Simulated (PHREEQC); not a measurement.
PHREEQC input (Pitzer model, pitzer.dat):

```
SOLUTION 1
  temp 30
  units mol/kgw
  pH 7 charge
  Br 5.8
  Li 5.8
  Cl 9.4
  Ca 4.7
  Si 4.7e-05
END
```

Output:

```
Initial solution 1.

-----------------------------Solution composition------------------------------

	Elements           Molality       Moles

	Br                5.800e+00   5.800e+00
	Ca                4.700e+00   4.700e+00
	Cl                9.400e+00   9.400e+00
	Li                5.800e+00   5.800e+00
	Si                4.700e-05   4.700e-05

----------------------------Description of solution----------------------------

                                       pH  =   3.105      Charge balance
                                       pe  =   4.000
    Specific Conductance (µS/cm,  30°C)  = 177631
                        Density (g/cm³)  =   1.54024
                               Volume (L)  =   1.31495
                        Activity of water  =   0.167
                 Ionic strength (mol/kgw)  =   1.990e+01
                       Mass of water (kg)  =   1.000e+00
                 Total alkalinity (eq/kg)  =  -1.136e-16
                       Temperature (°C)  =  30.00
                  Electrical balance (eq)  =   1.903e-14
 Percent error, 100*(Cat-|An|)/(Cat+|An|)  =   0.00
                               Iterations  =  31
                         Gamma iterations  =  12
                      Osmotic coefficient  =   3.86837
                         Density of water  =   0.99564
                                  Total H  = 1.110126e+02
                                  Total O  = 5.550640e+01

----------------------------Distribution of species----------------------------

                                                    MacInnes  MacInnes
                                MacInnes       Log       Log       Log    mole V
   Species          Molality    Activity  Molality  Activity     Gamma  cm³/mol

   H+              9.516e-08   7.851e-04    -7.022    -3.105     3.916      0.00
   OH-             5.425e-08   3.119e-12    -7.266   -11.506    -4.240     22.12
   H2O             5.551e+01   1.668e-01     1.744    -0.778     0.000     18.09
Br            5.800e+00
   Br-             5.800e+00   1.457e+01     0.763     1.163     0.400     26.33
Ca            4.700e+00
   Ca+2            4.700e+00   1.000e+03     0.672     6.145     5.473     -8.55
Cl            9.400e+00
   Cl-             9.400e+00   9.375e+00     0.973     0.972    -0.001     21.32
Li            5.800e+00
   Li+             5.800e+00   1.000e+03     0.763     4.284     3.521     -0.41
Si            4.700e-05
   H4SiO4          4.696e-05   7.937e-04    -4.328    -3.100     1.228     51.69
   H3SiO4-         4.090e-08   1.764e-10    -7.388    -9.754    -2.365     32.45
   H2SiO4-2        8.391e-14   2.096e-20   -13.076   -19.679    -6.602     (0)

------------------------------Saturation indices-------------------------------

  Phase               SI** log IAP   log K(303 K,   1 atm)

  Chalcedony        1.95     -1.54   -3.49  SiO2
  H2O(g)           -2.15     -0.78    1.38  H2O
  Portlandite     -11.68    -16.87   -5.19  Ca(OH)2
  Quartz            2.36     -1.54   -3.91  SiO2
  SiO2(a)           1.07     -1.54   -2.62  SiO2

**For a gas, SI = log10(fugacity). Fugacity = pressure * phi / 1 atm.
  For ideal gases, phi = 1.
```

Precipitation was switched off in this run. Examples of supersaturated solids here: SiO2(a). Others may be too. In brines, pH and single-ion activities rest on the MacInnes convention. Rows of some solids may be left out of the saturation table. The pe isn't typed and stays at its default of 4, so the indices of metals, sulfur and redox gases mean little.
